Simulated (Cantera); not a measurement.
Dilute partial oxidation

An isothermal, constant-pressure homogeneous reactor starts with 0.218 % C2H4, 0.841 % O2, 98.9 % N2, at 1175 K and 1650 Torr.

Computed with Cantera and GRI-Mech 3.0 (53 species, 325 reactions). GRI-Mech 3.0 was tuned for natural gas; its chemistry of ethylene as a main component is partial and can be far from experiment.

| t (s) | x C2H4 | x O2 | x CO | x C2H2 | x CH4 | x H | x HCO |
|---|---|---|---|---|---|---|---|
| 1.00e-6 | 0.00218 | 0.00841 | <1e-12 | 1.67e-11 | <1e-12 | <1e-12 | <1e-12 |
| 4.12e-6 | 0.00218 | 0.00841 | <1e-12 | 6.90e-11 | <1e-12 | <1e-12 | <1e-12 |
| 1.70e-5 | 0.00218 | 0.00841 | <1e-12 | 2.85e-10 | <1e-12 | <1e-12 | <1e-12 |
| 7.02e-5 | 0.00218 | 0.00841 | 1.09e-12 | 1.17e-9 | <1e-12 | <1e-12 | <1e-12 |
| 0.000289 | 0.00218 | 0.00841 | 6.99e-11 | 4.85e-9 | <1e-12 | 2.04e-11 | <1e-12 |
| 0.00119 | 0.00208 | 0.00831 | 5.30e-5 | 5.73e-6 | 4.42e-6 | 1.20e-5 | 2.06e-7 |
| 0.00492 | 1.28e-5 | 0.00414 | 0.00341 | 2.96e-6 | 0.000102 | 3.26e-5 | 4.05e-8 |
| 0.0203 | <1e-12 | 0.00231 | 0.000861 | <1e-12 | <1e-12 | 5.41e-6 | 6.86e-11 |
| 0.0838 | <1e-12 | 0.00193 | 9.40e-5 | <1e-12 | <1e-12 | 2.65e-7 | <1e-12 |
| 0.346 | <1e-12 | 0.00188 | 4.68e-6 | <1e-12 | <1e-12 | 5.05e-9 | <1e-12 |
| 1.43 | <1e-12 | 0.00188 | 9.91e-8 | <1e-12 | <1e-12 | 8.81e-11 | <1e-12 |
| 5.88 | <1e-12 | 0.00188 | 2.28e-9 | <1e-12 | <1e-12 | 1.10e-11 | <1e-12 |
| 24.2 | <1e-12 | 0.00188 | 6.78e-10 | <1e-12 | <1e-12 | 1.96e-12 | <1e-12 |
| 100 | <1e-12 | 0.00188 | 6.52e-10 | <1e-12 | <1e-12 | 1.88e-12 | <1e-12 |
x: mole fraction; the columns are a selection and need not sum to one.

Equilibrium at this temperature and pressure: C2H4 <1e-12, O2 0.00187, CO 6.53e-10, C2H2 <1e-12, CH4 <1e-12, H 1.88e-12, HCO <1e-12 (gas phase only).
